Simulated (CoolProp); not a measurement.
The fluid at 367.94 K and 2.73 MPa is throttled through a valve to 0.361 MPa with no heat exchange. The same conditions are run with several fluids, on thermodynamics alone (safety and materials aside).

The numbers come from the reference Helmholtz-energy equation of state of each fluid (R236EA: Rui 2013; 1,2-dichloroethane: Thol 2015; toluene: Lemmon 2006; 1-butene: Lemmon 2005; n-perfluorohexane: Gao 2022) in CoolProp.

| fluid | temperature change (K) | final phase | final density (kg/m³) |
|---|---|---|---|
| R236EA | -52.6 | two-phase, vapour fraction 0.488 | [?] |
| 1,2-dichloroethane | [?] | liquid | [?] |
| toluene | +0.8 | liquid | [?] |
| 1-butene | -63.2 | two-phase, vapour fraction 0.457 | 19.1 |
| n-perfluorohexane | +0.1 | liquid | 1450 |

Problem. Fill in the missing entries.

Solution. 
- R236EA, final density (kg/m³): 47.2
- 1,2-dichloroethane, temperature change (K): +0.7
- 1,2-dichloroethane, final density (kg/m³): 1140
- toluene, final density (kg/m³): 795
